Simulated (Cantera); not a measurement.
# Reactions in the system Cl-H-Mg-N

Cantera with NASA thermochemical tables; ideal gases at 1 bar, condensed phases pure. Values are per mole of reaction as written; species without (g) are pure solids or liquids, kept so even where they would boil at 1 bar.

4 H₂(g) + 2 N(g) + MgCl₂(g) ⇌ Mg(g) + 2 NH₄Cl

| T (K) | ΔH° (kJ) | ΔS° (J/K) | ΔG° (kJ) | log10 K |
|---|---|---|---|---|
| 623 | -1027.9 | -752.8 | -558.9 | 46.86 |
| 648 | -1027.6 | -752.3 | -540.1 | 43.53 |
| 673 | -1027.2 | -751.7 | -521.3 | 40.46 |
| 698 | -1026.6 | -750.8 | -502.5 | 37.60 |
| 723 | -1025.9 | -749.8 | -483.7 | 34.95 |
| 748 | -1025.0 | -748.7 | -465.0 | 32.47 |
| 773 | -1024.0 | -747.4 | -446.3 | 30.16 |
